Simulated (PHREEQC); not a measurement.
Part of a PHREEQC output (ion-association model, phreeqc.dat) (species under 1e-09 mol/kgw left out):

```
Initial solution 1.

-----------------------------Solution composition------------------------------

	Elements           Molality       Moles

	Cl                1.200e-04   1.200e-04
	K                 3.100e-04   3.100e-04
	S(6)              1.970e-02   1.970e-02
	Zn                3.700e-03   3.700e-03

----------------------------Description of solution----------------------------

                                       pH  =   1.744      Charge balance
                                       pe  =   4.000
    Specific Conductance (µS/cm,  40°C)  = 11027
                        Density (g/cm³)  =   0.99385
                               Volume (L)  =   1.00839
                        Activity of water  =   0.999
                 Ionic strength (mol/kgw)  =   3.605e-02
                       Mass of water (kg)  =   1.000e+00
                 Total alkalinity (eq/kg)  =  -3.181e-02
                       Temperature (°C)  =  40.00
                  Electrical balance (eq)  =  -6.065e-14
 Percent error, 100*(Cat-|An|)/(Cat+|An|)  =  -0.00
                               Iterations  =   9
                                  Total H  = 1.110442e+02
                                  Total O  = 5.558502e+01

----------------------------Distribution of species----------------------------

                                               Log       Log       Log    mole V
   Species          Molality    Activity  Molality  Activity     Gamma  cm³/mol

   H+              2.087e-02   1.802e-02    -1.681    -1.744    -0.064      0.00
   H2O             5.551e+01   9.993e-01     1.744    -0.000     0.000     18.16
Cl            1.200e-04
   Cl-             1.193e-04   9.910e-05    -3.923    -4.004    -0.080     18.45
   ZnCl+           7.366e-07   6.133e-07    -6.133    -6.212    -0.080     -1.81
K             3.100e-04
   K+              3.002e-04   2.491e-04    -3.523    -3.604    -0.081      9.54
   KSO4-           9.838e-06   8.291e-06    -5.007    -5.081    -0.074     34.49
S(6)          1.970e-02
   HSO4-           1.094e-02   9.146e-03    -1.961    -2.039    -0.078     41.18
   SO4-2           7.442e-03   3.693e-03    -2.128    -2.433    -0.304     16.46
   ZnSO4           1.174e-03   1.183e-03    -2.930    -2.927     0.004     19.74
   Zn(SO4)2-2      6.526e-05   3.182e-05    -4.185    -4.497    -0.312     -1.93
   KSO4-           9.838e-06   8.291e-06    -5.007    -5.081    -0.074     34.49
Zn            3.700e-03
   Zn+2            2.460e-03   1.225e-03    -2.609    -2.912    -0.303    -25.80
   ZnSO4           1.174e-03   1.183e-03    -2.930    -2.927     0.004     19.74
   Zn(SO4)2-2      6.526e-05   3.182e-05    -4.185    -4.497    -0.312     -1.93
   ZnCl+           7.366e-07   6.133e-07    -6.133    -6.212    -0.080     -1.81

------------------------------Saturation indices-------------------------------

  Phase               SI** log IAP   log K(313 K,   1 atm)

  H2(g)           -11.57    -14.70   -3.13  H2
  H2O(g)           -1.14     -0.00    1.14  H2O
  O2(g)           -55.39    -58.37   -2.98  O2
  Sylvite          -8.58     -7.61    0.97  KCl
  Zn(OH)2(e)      -10.92      0.58   11.50  Zn(OH)2

**For a gas, SI = log10(fugacity). Fugacity = pressure * phi / 1 atm.
  For ideal gases, phi = 1.
```

Question: What share of the S does its main species hold, and what mean charge does dissolved S carry?

Answer: HSO4- holds 56 % of the S; over all its species the charge per S is -1.32.

Precipitation was switched off in this run. Away from 25 °C the constants follow the database's enthalpies or fits; those with neither stay at their 25 °C values. Rows of some solids may be left out of the saturation table. The pe isn't typed and stays at its default of 4, so the indices of metals, sulfur and redox gases mean little. Solids whose constants lack an enthalpy keep their 25 °C log K in the table.
